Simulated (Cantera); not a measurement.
An adiabatic, constant-pressure homogeneous reactor starts with C₂H₄ : O₂ : N₂ = 1 : 4.23 : 15.9 (molar parts), equivalence ratio 0.71, at 1250 K and 63000 Pa. Integrator tolerance rtol = 1e-08.

Computed with Cantera and GRI-Mech 3.0 (53 species, 325 reactions). GRI-Mech 3.0 was tuned for natural gas; its chemistry of ethylene as a main component is partial and can be far from experiment.

```csv
quantity,before,after
time of steepest temperature rise,0.243 ms,0.230 ms
temperature at 3.00 s,2548 K,2738 K
equilibrium temperature,2548 K,2738 K
x(C₂H₄) at 3.00 s,<1e-12 (gas-phase equilibrium <1e-12),<1e-12 (gas-phase equilibrium <1e-12)
x(O₂) at 3.00 s,0.0566 (gas-phase equilibrium 0.0566),0.0566 (gas-phase equilibrium 0.0566)
x(C₂H) at 3.00 s,<1e-12 (gas-phase equilibrium <1e-12),<1e-12 (gas-phase equilibrium <1e-12)
x(H₂) at 3.00 s,0.00328 (gas-phase equilibrium 0.00328),0.00467 (gas-phase equilibrium 0.00467)
x(H₂O₂) at 3.00 s,1.21e-7 (gas-phase equilibrium 1.21e-7),2.46e-7 (gas-phase equilibrium 2.46e-7)
x(C₂H₂) at 3.00 s,<1e-12 (gas-phase equilibrium <1e-12),<1e-12 (gas-phase equilibrium <1e-12)
x(CH₂CO) at 3.00 s,<1e-12 (gas-phase equilibrium <1e-12),<1e-12 (gas-phase equilibrium <1e-12)
```

**Question.** Name the change that produced these shifts.
A) constant volume in place of constant pressure
B) pressure from 63000 Pa to 1500000 Pa
C) N2 15.9 to 47 parts
D) O2 4.23 to 1.4 parts

**Answer.** A, constant volume in place of constant pressure
